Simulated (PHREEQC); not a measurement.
Predominance of Ca at 25 °C: total Ca 3e-06 mol/kgw, Cl 0.017, in an inert sodium salt; pH is set by adding NaOH or an inert acid, and the ionic strength runs from 0.052 to 0.47 mol/kgw over the map. No CO2 enters from the air. The second axis is log10 of total P in mol/kgw; Ca is present as Ca, under 0.21 atm of O2. The run lets Portlandite, Hydroxyapatite precipitate or redissolve, and no other solid.  Each point names the form that holds most of the Ca.

Equilibrium calculation in PHREEQC: ion-association model, wateq4f.dat.

```
log total P | pH from 2 to 12 in steps of 0.62
  -1.2 | 1 1 1 1 1 1 1 1 4 4 4 2 2 2 2 2 2
 -1.53 | 1 1 1 1 1 1 1 1 1 4 4 2 2 2 2 2 2
 -1.87 | 1 1 1 1 1 1 1 1 1 1 1 2 2 2 2 2 2
  -2.2 | 1 1 1 1 1 1 1 1 1 1 1 2 2 2 2 2 2
 -2.53 | 1 1 1 1 1 1 1 1 1 1 1 1 2 2 2 2 2
 -2.87 | 1 1 1 1 1 1 1 1 1 1 1 1 2 2 2 2 2
  -3.2 | 1 1 1 1 1 1 1 1 1 1 1 1 1 2 2 2 2
 -3.53 | 1 1 1 1 1 1 1 1 1 1 1 1 1 3 3 2 2
 -3.87 | 1 1 1 1 1 1 1 1 1 1 1 1 1 1 3 3 3
  -4.2 | 1 1 1 1 1 1 1 1 1 1 1 1 1 1 3 3 3
 -4.53 | 1 1 1 1 1 1 1 1 1 1 1 1 1 1 3 3 3
 -4.87 | 1 1 1 1 1 1 1 1 1 1 1 1 1 1 1 3 3
  -5.2 | 1 1 1 1 1 1 1 1 1 1 1 1 1 1 1 3 3
```

Key: 1 = Ca+2, 2 = CaPO4-, 3 = Hydroxyapatite (solid), 4 = CaHPO4 (aq).

Phases and species missing from the database can't appear, and slow reactions may keep a real system off this map. H3PO4, which wateq4f.dat lacks, is added to it with the constant of phreeqc.dat.
